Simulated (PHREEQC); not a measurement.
PHREEQC input (ion-association model with the Debye-Hückel limiting law, phreeqc.dat):

```
SOLUTION 1
  temp 25
  units mol/kgw
  pH 7 charge
  S(6) 0.234
  Al 0.156
  Cl 0.154
  Ca 0.077
  F 0.00011
  Na 0.00011
END
```

Output (species under 1e-12 mol/kgw left out):

```
Initial solution 1.

-----------------------------Solution composition------------------------------

	Elements           Molality       Moles

	Al                1.560e-01   1.560e-01
	Ca                7.700e-02   7.700e-02
	Cl                1.540e-01   1.540e-01
	F                 1.100e-04   1.100e-04
	Na                1.100e-04   1.100e-04
	S(6)              2.340e-01   2.340e-01

----------------------------Description of solution----------------------------

                                       pH  =   4.734      Charge balance
                                       pe  =   4.000
    Specific Conductance (µS/cm,  25°C)  = 28834
                        Density (g/cm³)  =   1.03227
                               Volume (L)  =   1.00287
                        Activity of water  =   0.989
                 Ionic strength (mol/kgw)  =   1.400e+00
                       Mass of water (kg)  =   1.000e+00
                 Total alkalinity (eq/kg)  =   7.054e-11
                       Temperature (°C)  =  25.00
                  Electrical balance (eq)  =   9.404e-10
 Percent error, 100*(Cat-|An|)/(Cat+|An|)  =   0.00
                               Iterations  =  16
                                  Total H  = 1.110126e+02
                                  Total O  = 5.644230e+01

----------------------------Distribution of species----------------------------

                                               Log       Log       Log    mole V
   Species          Molality    Activity  Molality  Activity     Gamma  cm³/mol

   H+              7.412e-05   1.847e-05    -4.130    -4.734    -0.604      0.00
   OH-             2.177e-09   5.423e-10    -8.662    -9.266    -0.604     -1.50
   H2O             5.551e+01   9.894e-01     1.744    -0.005     0.000     18.07
Al            1.560e-01
   Al+3            1.558e-01   5.763e-07    -0.807    -6.239    -5.432    -39.76
   AlF+2           1.096e-04   4.222e-07    -3.960    -6.374    -2.414     (0)
   AlOH+2          7.960e-05   3.067e-07    -4.099    -6.513    -2.414    -26.43
   AlSO4+          6.593e-06   1.643e-06    -5.181    -5.784    -0.604     (0)
   Al(OH)2+        5.170e-07   1.288e-07    -6.287    -6.890    -0.604     (0)
   Al(SO4)2-       1.879e-07   4.682e-08    -6.726    -7.330    -0.604     (0)
   AlF2+           6.223e-08   1.550e-08    -7.206    -7.810    -0.604     (0)
   Al(OH)3         1.017e-09   1.017e-09    -8.993    -8.993     0.000     (0)
   AlHSO4+2        6.981e-10   2.690e-12    -9.156   -11.570    -2.414     (0)
   Al(OH)4-        4.121e-10   1.027e-10    -9.385    -9.989    -0.604     (0)
   AlF3            1.430e-11   1.430e-11   -10.845   -10.845     0.000     (0)
Ca            7.700e-02
   Ca+2            7.695e-02   2.965e-04    -1.114    -3.528    -2.414    -16.24
   CaSO4           4.752e-05   4.752e-05    -4.323    -4.323     0.000      7.50
   CaHSO4+         2.315e-08   5.769e-09    -7.635    -8.239    -0.604     (0)
   CaOH+           1.058e-11   2.636e-12   -10.975   -11.579    -0.604     (0)
Cl            1.540e-01
   Cl-             1.540e-01   3.837e-02    -0.812    -1.416    -0.604     19.10
F             1.100e-04
   AlF+2           1.096e-04   4.222e-07    -3.960    -6.374    -2.414     (0)
   F-              2.941e-07   7.327e-08    -6.532    -7.135    -0.604     -0.23
   AlF2+           6.223e-08   1.550e-08    -7.206    -7.810    -0.604     (0)
   HF              2.029e-09   2.029e-09    -8.693    -8.693     0.000     12.50
   AlF3            1.430e-11   1.430e-11   -10.845   -10.845     0.000     (0)
   NaF             1.150e-12   1.150e-12   -11.939   -11.939     0.000      7.26
Na            1.100e-04
   Na+             1.095e-04   2.728e-05    -3.961    -4.564    -0.604     -0.11
   NaSO4-          4.947e-07   1.232e-07    -6.306    -6.909    -0.604     24.83
   NaF             1.150e-12   1.150e-12   -11.939   -11.939     0.000      7.26
S(6)          2.340e-01
   SO4-2           2.339e-01   9.014e-04    -0.631    -3.045    -2.414     18.86
   CaSO4           4.752e-05   4.752e-05    -4.323    -4.323     0.000      7.50
   AlSO4+          6.593e-06   1.643e-06    -5.181    -5.784    -0.604     (0)
   HSO4-           6.495e-06   1.618e-06    -5.187    -5.791    -0.604     41.24
   NaSO4-          4.947e-07   1.232e-07    -6.306    -6.909    -0.604     24.83
   Al(SO4)2-       1.879e-07   4.682e-08    -6.726    -7.330    -0.604     (0)
   CaHSO4+         2.315e-08   5.769e-09    -7.635    -8.239    -0.604     (0)
   AlHSO4+2        6.981e-10   2.690e-12    -9.156   -11.570    -2.414     (0)

------------------------------Saturation indices-------------------------------

  Phase               SI** log IAP   log K(298 K,   1 atm)

  Al(OH)3(a)       -2.85      7.95   10.80  Al(OH)3
  Fluorite         -7.20    -17.80  -10.60  CaF2
  Gibbsite         -0.16      7.95    8.11  Al(OH)3
  Gypsum           -2.00     -6.58   -4.58  CaSO4:2H2O
  H2(g)           -17.52    -20.62   -3.10  H2
  H2O(g)           -1.51     -0.00    1.50  H2O
  Halite           -7.55     -5.98    1.57  NaCl
  O2(g)           -48.26    -51.15   -2.89  O2

**For a gas, SI = log10(fugacity). Fugacity = pressure * phi / 1 atm.
  For ideal gases, phi = 1.
```

This is a speciation only: nothing precipitates in the calculation. The ionic strength is past about 0.7 mol/kgw, beyond the range of this activity model, so the values are rough. Fluoro complexes past AlF4- and FeF3 are missing from the database. Rows of some solids may be left out of the saturation table. The pe isn't typed and stays at its default of 4, so the indices of metals, sulfur and redox gases mean little.
